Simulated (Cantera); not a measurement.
# Premixed flame

A freely propagating, adiabatic, planar premixed flame of C2H6 : O2 : N2 = 1 : 3.18 : 14.6 (molar parts), unburnt at 398 K and 760 Torr; multicomponent+Soret transport, grid criteria slope 0.08 and curve 0.16, no radiation.

Cantera simulation using GRI-Mech 3.0 (53 species, 325 reactions); the numbers are that mechanism's predictions, not measurements. Burning velocities carry a grid error of a few per cent, more on coarse grids.

```json
[
 {"z (mm)": "-1.29", "T (K)": "398", "u (m/s)": "0.474", "x C2H6": "0.0532", "x O2": "0.169", "x CH3": "<1e-8", "x H2O2": "5.33e-8", "x CO": "3.85e-6", "x C2H4": "1.79e-7"},
 {"z (mm)": "-0.862", "T (K)": "400", "u (m/s)": "0.477", "x C2H6": "0.0532", "x O2": "0.169", "x CH3": "<1e-8", "x H2O2": "7.03e-7", "x CO": "5.07e-5", "x C2H4": "3.29e-6"},
 {"z (mm)": "-0.646", "T (K)": "409", "u (m/s)": "0.489", "x C2H6": "0.0531", "x O2": "0.168", "x CH3": "<1e-8", "x H2O2": "4.16e-6", "x CO": "0.000305", "x C2H4": "2.70e-5"},
 {"z (mm)": "-0.431", "T (K)": "479", "u (m/s)": "0.575", "x C2H6": "0.0521", "x O2": "0.163", "x CH3": "2.93e-8", "x H2O2": "2.89e-5", "x CO": "0.00239", "x C2H4": "0.000317"},
 {"z (mm)": "-0.215", "T (K)": "890", "u (m/s)": "1.09", "x C2H6": "0.0375", "x O2": "0.127", "x CH3": "8.39e-5", "x H2O2": "9.90e-5", "x CO": "0.0175", "x C2H4": "0.00323"},
 {"z (mm)": "-0.108", "T (K)": "1290", "u (m/s)": "1.62", "x C2H6": "0.0167", "x O2": "0.0873", "x CH3": "0.00129", "x H2O2": "5.32e-5", "x CO": "0.0358", "x C2H4": "0.00529"},
 {"z (mm)": "0", "T (K)": "1664", "u (m/s)": "2.12", "x C2H6": "0.00107", "x O2": "0.0443", "x CH3": "0.00169", "x H2O2": "1.42e-6", "x CO": "0.0543", "x C2H4": "0.00231"},
 {"z (mm)": "0.108", "T (K)": "1811", "u (m/s)": "2.31", "x C2H6": "2.32e-6", "x O2": "0.0207", "x CH3": "0.000123", "x H2O2": "2.74e-7", "x CO": "0.0528", "x C2H4": "9.13e-5"},
 {"z (mm)": "0.215", "T (K)": "1854", "u (m/s)": "2.35", "x C2H6": "<1e-8", "x O2": "0.0127", "x CH3": "4.77e-6", "x H2O2": "2.43e-7", "x CO": "0.0443", "x C2H4": "1.10e-6"},
 {"z (mm)": "0.431", "T (K)": "1899", "u (m/s)": "2.40", "x C2H6": "<1e-8", "x O2": "0.00864", "x CH3": "1.34e-8", "x H2O2": "1.98e-7", "x CO": "0.0361", "x C2H4": "<1e-8"},
 {"z (mm)": "0.862", "T (K)": "1953", "u (m/s)": "2.46", "x C2H6": "<1e-8", "x O2": "0.00644", "x CH3": "<1e-8", "x H2O2": "1.44e-7", "x CO": "0.0324", "x C2H4": "<1e-8"},
 {"z (mm)": "1.72", "T (K)": "2010", "u (m/s)": "2.52", "x C2H6": "<1e-8", "x O2": "0.00445", "x CH3": "<1e-8", "x H2O2": "9.54e-8", "x CO": "0.0305", "x C2H4": "<1e-8"},
 {"z (mm)": "3.45", "T (K)": "2060", "u (m/s)": "2.58", "x C2H6": "<1e-8", "x O2": "0.00263", "x CH3": "<1e-8", "x H2O2": "5.87e-8", "x CO": "0.0286", "x C2H4": "<1e-8"}
]
```
x: mole fraction of selected species; z is measured from the peak of heat release.

laminar burning velocity: 47.4 cm/s
thermal thickness: 0.431 mm
peak x(CH3): 0.00230
peak x(H2O2): 9.92e-5
peak x(CO): 0.0561
peak x(C2H4): 0.00531
